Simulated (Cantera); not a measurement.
A Cantera script and its output.

```python
import numpy as np
import cantera as ct

gas = ct.Solution("gri30.yaml")
gas.TPX = 598, 100000, {'C2H6': 1, 'O2': 2.92, 'N2': 11}
flame = ct.FreeFlame(gas, width=0.04)
flame.set_refine_criteria(ratio=3, slope=0.08, curve=0.16)
flame.transport_model = "mixture-averaged"
flame.solve(loglevel=0, auto=True)
z, T = flame.grid, flame.T
thick = (T[-1] - T[0]) / np.gradient(T, z).max()
show = ['C2H6', 'O2', 'HCO', 'N2O', 'H2O2', 'CO2']
print(f"laminar burning velocity  {flame.velocity[0] * 100:.3f} cm/s")
print(f"burnt temperature         {T[-1]:.1f} K")
print(f"thermal thickness         {thick * 1e3:.4f} mm")
print(f"grid points               {len(z)}")
z0 = z[flame.heat_release_rate.argmax()]
print(f"{'z/mm':>9s}{'T/K':>9s}{'u/(m/s)':>9s}" + "".join(f"{s:>11s}" for s in show))
rows = []
for k in (-3, -2, -1.5, -1, -0.5, -0.25, 0, 0.25, 0.5, 1, 2, 4, 8):
    zz = z0 + k * thick
    rows.append([k * thick, np.interp(zz, z, T), np.interp(zz, z, flame.velocity),
                 *(np.interp(zz, z, flame.X[gas.species_index(s)]) for s in show)])
    print(f"{rows[-1][0] * 1e3:9.3f}{rows[-1][1]:9.1f}{rows[-1][2]:9.3f}" + "".join(f"{x:11.3e}" for x in rows[-1][3:]))
```

It prints:

```
laminar burning velocity  135.739 cm/s
burnt temperature         2369.8 K
thermal thickness         0.2874 mm
grid points               146
     z/mm      T/K  u/(m/s)       C2H6         O2        HCO        N2O       H2O2        CO2
   -0.862    598.2    1.360  6.692e-02  1.954e-01  4.872e-18  3.285e-13  5.849e-08  2.321e-07
   -0.575    600.7    1.370  6.667e-02  1.945e-01  4.565e-15  7.669e-12  9.054e-07  5.311e-06
   -0.431    609.5    1.396  6.627e-02  1.930e-01  6.569e-13  4.313e-11  3.869e-06  2.950e-05
   -0.287    668.5    1.548  6.429e-02  1.865e-01  5.772e-10  4.209e-10  2.158e-05  2.823e-04
   -0.144   1064.9    2.544  4.523e-02  1.479e-01  1.511e-06  5.718e-09  6.624e-05  3.763e-03
   -0.072   1482.2    3.640  1.848e-02  1.035e-01  3.515e-05  1.563e-08  2.720e-05  1.023e-02
    0.000   1861.9    4.671  1.233e-03  5.522e-02  1.018e-04  3.141e-08  1.996e-06  2.119e-02
    0.072   2036.8    5.128  6.587e-06  2.627e-02  3.923e-05  4.533e-08  3.376e-07  3.384e-02
    0.144   2085.2    5.236  8.972e-09  1.458e-02  4.865e-06  5.281e-08  1.716e-07  4.453e-02
    0.287   2118.8    5.292  8.885e-14  8.534e-03  1.797e-07  5.263e-08  1.440e-07  5.628e-02
    0.575   2156.9    5.364  6.915e-19  6.563e-03  1.282e-07  4.929e-08  1.209e-07  6.219e-02
    1.150   2205.9    5.468  3.741e-25  5.167e-03  9.946e-08  4.798e-08  9.722e-08  6.411e-02
    2.299   2262.7    5.587  2.338e-28  3.611e-03  6.997e-08  4.702e-08  7.331e-08  6.568e-02
```

Cantera simulation using GRI-Mech 3.0 (53 species, 325 reactions); the numbers are that mechanism's predictions, not measurements. Burning velocities carry a grid error of a few per cent, more on coarse grids.
